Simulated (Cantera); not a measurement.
An adiabatic, constant-pressure homogeneous reactor starts with C2H4 : O2 : N2 = 1 : 2.73 : 10.3 (molar parts), at 1550 K and 560000 Pa. Integrator tolerance rtol = 1e-08.

Detailed kinetics in Cantera: GRI-Mech 3.0 (53 species, 325 reactions). GRI-Mech 3.0 was tuned for natural gas; its chemistry of ethylene as a main component is partial and can be far from experiment. Above 3000 K some thermodynamic fits are extrapolated.

What does this change do: 1.1 parts H2O added?


| quantity | before | after |
|---|---|---|
| time of steepest temperature rise | 6.43 µs | 6.24 µs |
| temperature at 2.00 s | 2992 K | 2906 K |
| equilibrium temperature | 2992 K | 2906 K |
| x(C2H4) at 2.00 s | <1e-12 (gas-phase equilibrium <1e-12) | <1e-12 (gas-phase equilibrium <1e-12) |
| x(O2) at 2.00 s | 0.0146 (gas-phase equilibrium 0.0146) | 0.0128 (gas-phase equilibrium 0.0128) |
| x(HCO) at 2.00 s | 2.57e-7 (gas-phase equilibrium 2.57e-7) | 1.94e-7 (gas-phase equilibrium 1.94e-7) |
| x(CH3) at 2.00 s | <1e-12 (gas-phase equilibrium <1e-12) | <1e-12 (gas-phase equilibrium <1e-12) |
| x(NO) at 2.00 s | 0.0117 (gas-phase equilibrium 0.0117) | 0.00948 (gas-phase equilibrium 0.00948) |
| x(CO) at 2.00 s | 0.0714 (gas-phase equilibrium 0.0714) | 0.0585 (gas-phase equilibrium 0.0585) |

What does this change do: C2H4 1 to 0.39 parts?


```
quantity                                                            before                                      after
---------------------------------  ---------------------------------------  -----------------------------------------
time of steepest temperature rise                                  6.43 µs                                    8.47 µs
temperature at 2.00 s                                               2992 K                                     2464 K
equilibrium temperature                                             2992 K                                     2464 K
x(C2H4) at 2.00 s                    <1e-12 (gas-phase equilibrium <1e-12)      <1e-12 (gas-phase equilibrium <1e-12)
x(O2) at 2.00 s                      0.0146 (gas-phase equilibrium 0.0146)        0.107 (gas-phase equilibrium 0.107)
x(HCO) at 2.00 s                   2.57e-7 (gas-phase equilibrium 2.57e-7)  3.15e-10 (gas-phase equilibrium 3.15e-10)
x(CH3) at 2.00 s                     <1e-12 (gas-phase equilibrium <1e-12)      <1e-12 (gas-phase equilibrium <1e-12)
x(NO) at 2.00 s                      0.0117 (gas-phase equilibrium 0.0117)      0.0152 (gas-phase equilibrium 0.0152)
x(CO) at 2.00 s                      0.0714 (gas-phase equilibrium 0.0714)    0.00219 (gas-phase equilibrium 0.00219)
```

What does this change do: 0.033 parts H2 added?


```csv
quantity,before,after
time of steepest temperature rise,6.43 µs,6.03 µs
temperature at 2.00 s,2992 K,2994 K
equilibrium temperature,2992 K,2994 K
x(C2H4) at 2.00 s,<1e-12 (gas-phase equilibrium <1e-12),<1e-12 (gas-phase equilibrium <1e-12)
x(O2) at 2.00 s,0.0146 (gas-phase equilibrium 0.0146),0.0142 (gas-phase equilibrium 0.0142)
x(HCO) at 2.00 s,2.57e-7 (gas-phase equilibrium 2.57e-7),2.64e-7 (gas-phase equilibrium 2.64e-7)
x(CH3) at 2.00 s,<1e-12 (gas-phase equilibrium <1e-12),<1e-12 (gas-phase equilibrium <1e-12)
x(NO) at 2.00 s,0.0117 (gas-phase equilibrium 0.0117),0.0115 (gas-phase equilibrium 0.0115)
x(CO) at 2.00 s,0.0714 (gas-phase equilibrium 0.0714),0.0720 (gas-phase equilibrium 0.0720)
```
